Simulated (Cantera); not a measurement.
A closed system holds: 1 mol SiC, 1.8 mol CO2, 10 mol N2, equilibrated at 1927 °C and 0.133 bar.

Method: chemical equilibrium by Gibbs-energy minimisation in Cantera with the NASA 1993 tables (ideal gas, pure condensed phases). Candidate condensed phases: C, Si, SiC, SiO2, Si2N2O, Si3N4; 34 gas species. The tables' values for SiN are old estimates; treat these amounts as uncertain. Rates play no part.

Base state: N2 0.734, CO 0.199, SiO 0.0652, Si 0.00143, Si2C 8.37e-5, SiN 7.54e-5, Si2N 4.30e-5, Si2 1.18e-5 (mole fractions); condensed: SiC(s).

### Question
What changes in the equilibrium state with this change: pressure from 0.133 bar to 0.500 Pa?

### Answer
```
species       before    after
-----------  -------  -------
N2             0.734    0.725
CO             0.199    0.203
SiO           0.0652   0.0580
Si           0.00143   0.0145
Si2C         8.37e-5    <1e-9
Si2N         4.30e-5  1.01e-9
Si2          1.18e-5  4.56e-8
SiC(s), mol   0.0871        0
```
